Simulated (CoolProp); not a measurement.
A single-stage vapour-compression cycle with the fluid: evaporating at 254.15 K (dew point), condensing at 313.15 K (bubble point), superheat 5 K, subcooling 2 K, compressor efficiency 0.65, no pressure losses. The same conditions are run with several fluids, on thermodynamics alone (safety and materials aside).

The numbers come from the reference Helmholtz-energy equation of state of each fluid (hydrogen chloride: Thol 2018; isobutane: Bücker 2006; 1-butene: Lemmon 2005; R1336mzz(E): Akasaka 2023; sulfur dioxide: Gao 2016; R22: Kamei 1995) in CoolProp.

```json
[
 {"fluid": "hydrogen chloride", "cooling COP": "1.70", "pressure ratio": "4.31", "discharge temperature (K)": "437.5", "refrigerating effect (kJ/kg)": "___", "volumetric capacity (kJ/m³)": "7150"},
 {"fluid": "isobutane", "cooling COP": "2.15", "pressure ratio": "7.03", "discharge temperature (K)": "___", "refrigerating effect (kJ/kg)": "245", "volumetric capacity (kJ/m³)": "___"},
 {"fluid": "1-butene", "cooling COP": "2.24", "pressure ratio": "7.62", "discharge temperature (K)": "347.6", "refrigerating effect (kJ/kg)": "283", "volumetric capacity (kJ/m³)": "___"},
 {"fluid": "R1336mzz(E)", "cooling COP": "2.04", "pressure ratio": "___", "discharge temperature (K)": "326.0", "refrigerating effect (kJ/kg)": "101", "volumetric capacity (kJ/m³)": "230"},
 {"fluid": "sulfur dioxide", "cooling COP": "2.23", "pressure ratio": "___", "discharge temperature (K)": "480.3", "refrigerating effect (kJ/kg)": "322", "volumetric capacity (kJ/m³)": "651"},
 {"fluid": "R22", "cooling COP": "2.13", "pressure ratio": "6.02", "discharge temperature (K)": "378.0", "refrigerating effect (kJ/kg)": "___", "volumetric capacity (kJ/m³)": "1680"}
]
```

Question: Fill in the missing entries.

Answer: 
- hydrogen chloride, refrigerating effect (kJ/kg): 232
- isobutane, discharge temperature (K): 335.2
- isobutane, volumetric capacity (kJ/m³): 516
- 1-butene, volumetric capacity (kJ/m³): 455
- R1336mzz(E), pressure ratio: 10.8
- sulfur dioxide, pressure ratio: 9.45
- R22, refrigerating effect (kJ/kg): 154
